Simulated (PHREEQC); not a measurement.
PHREEQC input (ion-association model, wateq4f.dat):

```
SOLUTION 1
  temp 25
  units mol/kgw
  pH 7 charge
  S(6) 0.033
  K 0.04
  Cl 0.13
  Na 0.026
END
```

Output (species under 1e-08 mol/kgw left out):

```
Initial solution 1.

-----------------------------Solution composition------------------------------

	Elements           Molality       Moles

	Cl                1.300e-01   1.300e-01
	K                 4.000e-02   4.000e-02
	Na                2.600e-02   2.600e-02
	S(6)              3.300e-02   3.300e-02

----------------------------Description of solution----------------------------

                                       pH  =   1.074      Charge balance
                                       pe  =   4.000
                        Activity of water  =   0.994
                 Ionic strength (mol/kgw)  =   1.776e-01
                       Mass of water (kg)  =   1.000e+00
                 Total alkalinity (eq/kg)  =  -1.300e-01
                       Temperature (°C)  =  25.00
                  Electrical balance (eq)  =  -9.793e-11
 Percent error, 100*(Cat-|An|)/(Cat+|An|)  =  -0.00
                               Iterations  =   8
                                  Total H  = 1.111424e+02
                                  Total O  = 5.563822e+01

----------------------------Distribution of species----------------------------

                                               Log       Log       Log    mole V
   Species          Molality    Activity  Molality  Activity     Gamma  cm³/mol

   H+              1.052e-01   8.438e-02    -0.978    -1.074    -0.096      0.00
   H2O             5.551e+01   9.943e-01     1.744    -0.002     0.000     18.07
Cl            1.300e-01
   Cl-             1.300e-01   9.372e-02    -0.886    -1.028    -0.142     (0)
K             4.000e-02
   K+              3.941e-02   2.841e-02    -1.404    -1.547    -0.142     (0)
   KSO4-           5.909e-04   4.452e-04    -3.228    -3.351    -0.123     (0)
Na            2.600e-02
   Na+             2.571e-02   1.928e-02    -1.590    -1.715    -0.125     (0)
   NaSO4-          2.861e-04   2.155e-04    -3.544    -3.667    -0.123     (0)
S(6)          3.300e-02
   HSO4-           2.482e-02   1.830e-02    -1.605    -1.738    -0.132     (0)
   SO4-2           7.304e-03   2.230e-03    -2.136    -2.652    -0.515     (0)
   KSO4-           5.909e-04   4.452e-04    -3.228    -3.351    -0.123     (0)
   NaSO4-          2.861e-04   2.155e-04    -3.544    -3.667    -0.123     (0)

------------------------------Saturation indices-------------------------------

  Phase               SI** log IAP   log K(298 K,   1 atm)

  H2(g)           -10.15    -13.30   -3.15  H2
  H2O(g)           -1.51     -0.00    1.51  H2O
  Halite           -4.33     -2.74    1.58  NaCl
  Mirabilite       -4.99     -6.11   -1.11  Na2SO4:10H2O
  O2(g)           -62.90    -65.79   -2.89  O2
  Thenardite       -5.90     -6.08   -0.18  Na2SO4

**For a gas, SI = log10(fugacity). Fugacity = pressure * phi / 1 atm.
  For ideal gases, phi = 1.
```

Precipitation was switched off in this run. Species that the database lacks are ignored. Rows of some solids may be left out of the saturation table. The pe isn't typed and stays at its default of 4, so the indices of metals, sulfur and redox gases mean little.
